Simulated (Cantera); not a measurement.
A Cantera script and what it prints.

```python
import numpy as np
import cantera as ct

gas_names = """
    O NO2 N2 H2O OH
""".split()
cond_names = """
    Cr2N(s) Cr2O3(s) Cr2O3(L) CrN(s)
""".split()


# ... load() reads the species with a 1 bar reference pressure and builds the phases ...
species = {s.name: s for s in load("nasa_gas.yaml", gas_names) + load("nasa_condensed.yaml", cond_names)}
# Each term lists the table entries of one substance; the one whose range holds T is used.
reactions = {
    '5 O(g) + Cr2N = Cr2O3 + NO2(g)':
        [(-5, ['O']), (-1, ['Cr2N(s)']), (1, ['Cr2O3(s)', 'Cr2O3(L)']), (1, ['NO2'])],
    'N2(g) + 3 H2O(g) + Cr2O3 = 2 CrN + 6 OH(g)':
        [(-1, ['N2']), (-3, ['H2O']), (-1, ['Cr2O3(s)', 'Cr2O3(L)']), (2, ['CrN(s)']), (6, ['OH'])],
}


def pick(names, T):
    return next(species[n] for n in names if species[n].thermo.min_temp <= T <= species[n].thermo.max_temp)


results = []
for label, terms in reactions.items():
    print(label)
    print("     T/K   dH/kJ  dS/(J/K)   dG/kJ   log10 K")
    for T in [300, 1148, 1223, 1298, 1373, 1448, 1523, 1598]:
        used = [(nu, pick(names, T)) for nu, names in terms]
        dH = sum(nu * s.thermo.h(T) for nu, s in used) / 1e6
        dS = sum(nu * s.thermo.s(T) for nu, s in used) / 1e3
        dG = dH - T * dS / 1e3
        logK = -dG * 1e6 / (ct.gas_constant * T * np.log(10))
        results.append((label, T, dH, dS, dG, logK, [s.name for _, s in used]))
        print(f"{T:8g} {dH:8.1f} {dS:8.1f} {dG:8.1f} {logK:8.2f}")
```

Result:

```
5 O(g) + Cr2N = Cr2O3 + NO2(g)
     T/K   dH/kJ  dS/(J/K)   dG/kJ   log10 K
     300  -2221.3   -550.3  -2056.2   358.00
    1148  -2236.8   -576.5  -1574.9    71.66
    1223  -2238.0   -577.6  -1531.6    65.41
    1298  -2239.3   -578.6  -1488.3    59.89
    1373  -2240.7   -579.6  -1444.8    54.97
    1448  -2242.1   -580.6  -1401.3    50.55
    1523  -2243.6   -581.6  -1357.7    46.57
    1598  -2245.1   -582.6  -1314.1    42.95
N2(g) + 3 H2O(g) + Cr2O3 = 2 CrN + 6 OH(g)
     T/K   dH/kJ  dS/(J/K)   dG/kJ   log10 K
     300   1862.1    339.1   1760.4  -306.50
    1148   1875.5    364.9   1456.6   -66.28
    1223   1875.8    365.1   1429.2   -61.04
    1298   1876.1    365.3   1401.8   -56.41
    1373   1876.3    365.5   1374.4   -52.29
    1448   1876.4    365.6   1347.0   -48.59
    1523   1876.5    365.7   1319.6   -45.26
    1598   1876.6    365.7   1292.2   -42.24
```

Source: NASA polynomial tables (part measured, part estimated), evaluated in Cantera. Condensed species are held in their standard states even where they would react or evaporate.
